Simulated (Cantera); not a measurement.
Cantera with NASA thermochemical tables; ideal gases at 1 bar, condensed phases pure. Values are per mole of reaction as written; species without (g) are pure solids or liquids, kept so even where they would boil at 1 bar. VO: taken at fixed stoichiometry.

2 VO + 2 H₂O₂(g) ⇌ V₂O₄ + 2 H₂O(g)

```csv
T (K),ΔH° (kJ),ΔS° (J/K),ΔG° (kJ),log10 K,condensed phases
1798,…,…,…,…,"VO(s), V₂O₄(s)"
1873,…,…,…,…,"VO(s), V₂O₄(l)"
1948,-653.7,27.2,-706.8,18.95,"VO(s), V₂O₄(l)"
2023,…,…,…,…,"VO(s), V₂O₄(l)"
2098,…,…,…,…,"VO(l), V₂O₄(l)"
```

**Question.** What belongs in the gaps?

**Answer.** 
- 1798, ΔH° (kJ): -768.2
- 1798, ΔS° (J/K): -35.7
- 1798, ΔG° (kJ): -704.0
- 1798, log10 K: 20.45
- 1873, ΔH° (kJ): -655.2
- 1873, ΔS° (J/K): 26.4
- 1873, ΔG° (kJ): -704.8
- 1873, log10 K: 19.65
- 2023, ΔH° (kJ): -652.4
- 2023, ΔS° (J/K): 27.9
- 2023, ΔG° (kJ): -708.8
- 2023, log10 K: 18.30
- 2098, ΔH° (kJ): -759.0
- 2098, ΔS° (J/K): -23.8
- 2098, ΔG° (kJ): -709.1
- 2098, log10 K: 17.65
